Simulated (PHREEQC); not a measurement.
## Hard or scaling water (model solution)

Solution (25 °C): 0.024 mol MgCl2 and 6.9e-05 mol NaHCO3 per kg of water. Closed to the air; pH follows from the charge balance.

Computed with PHREEQC (Pitzer model, pitzer.dat).

Q: Give the saturation index SI = log(IAP/K) of Brucite (Mg(OH)2), Magnesite (MgCO3), before anything precipitates. Which could form?

A: Brucite -3.83; Magnesite -1.16. All of them are undersaturated. (pH 7.63.)
